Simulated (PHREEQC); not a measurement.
**Acid mine or pickling water (model solution)**

Model water analysis in mg/L, 58 °C, pH 3.46, pe 10:

| constituent | mg/L |
|---|---|
| Na | 214 |
| K | 6.22 |
| Ca | 61.4 |
| Mg | 15.3 |
| Cl | 25.2 |
| S(6) as SO4 | 706 |
| O(0) (dissolved oxygen) | 0.405 |
| Al | 0.85 |

Valence states are taken as typed.

All values are PHREEQC results (ion-association model, phreeqc.dat), not measurements.

Q: Give the saturation index SI = log(IAP/K) of Al(OH)3(a) (Al(OH)3), Gibbsite (Al(OH)3), Gypsum (CaSO4:2H2O), before anything precipitates. Which could form?

A: Al(OH)3(a) -4.37; Gibbsite -1.95; Gypsum -1.04. All of them are undersaturated. (pH 3.46.)

At this temperature some constants are extrapolated from 25 °C, and those without enthalpy data are left unchanged.

A positive SI says that a solid can form, not how fast.
